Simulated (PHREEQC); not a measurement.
PHREEQC input (ion-association model, phreeqc.dat):

```
SOLUTION 1
  temp 25
  units mmol/kgw
  pH 7 charge
  B 14
  N(-3) 0.037
END
```

Output:

```
Initial solution 1.

-----------------------------Solution composition------------------------------

	Elements           Molality       Moles

	B                 1.400e-02   1.400e-02
	N(-3)             3.700e-05   3.700e-05

----------------------------Description of solution----------------------------

                                       pH  =   6.661      Charge balance
                                       pe  =   4.000
    Specific Conductance (µS/cm,  25°C)  = 2
                        Density (g/cm³)  =   0.99736
                               Volume (L)  =   1.00351
                        Activity of water  =   1.000
                 Ionic strength (mol/kgw)  =   3.712e-05
                       Mass of water (kg)  =   1.000e+00
                 Total alkalinity (eq/kg)  =   3.700e-05
                       Temperature (°C)  =  25.00
                  Electrical balance (eq)  =  -2.267e-20
 Percent error, 100*(Cat-|An|)/(Cat+|An|)  =  -0.00
                               Iterations  =   5
                                  Total H  = 1.110545e+02
                                  Total O  = 5.554822e+01

----------------------------Distribution of species----------------------------

                                               Log       Log       Log    mole V
   Species          Molality    Activity  Molality  Activity     Gamma  cm³/mol

   H+              2.198e-07   2.182e-07    -6.658    -6.661    -0.003      0.00
   OH-             4.670e-08   4.637e-08    -7.331    -7.334    -0.003     -4.13
   H2O             5.551e+01   9.998e-01     1.744    -0.000     0.000     18.07
B             1.400e-02
   H3BO3           1.396e-02   1.396e-02    -1.855    -1.855     0.000     39.23
   H2BO3-          3.708e-05   3.682e-05    -4.431    -4.434    -0.003     (0)
H(0)          6.744e-25
   H2              3.372e-25   3.372e-25   -24.472   -24.472     0.000     28.61
N(-3)         3.700e-05
   NH4+            3.690e-05   3.664e-05    -4.433    -4.436    -0.003     17.94
   NH3             9.568e-08   9.568e-08    -7.019    -7.019     0.000     24.42
O(0)          0.000e+00
   O2              0.000e+00   0.000e+00   -43.436   -43.436     0.000     30.40

------------------------------Saturation indices-------------------------------

  Phase               SI** log IAP   log K(298 K,   1 atm)

  H2(g)           -21.37    -24.47   -3.10  H2
  H2O(g)           -1.50     -0.00    1.50  H2O
  NH3(g)           -8.82     -7.02    1.80  NH3
  O2(g)           -40.54    -43.44   -2.89  O2

**For a gas, SI = log10(fugacity). Fugacity = pressure * phi / 1 atm.
  For ideal gases, phi = 1.
```

Precipitation was switched off in this run. Rows of some solids may be left out of the saturation table. The pe isn't typed and stays at its default of 4, so the indices of metals, sulfur and redox gases mean little. The printed conductance leaves out ions that have no diffusion coefficient in the database.
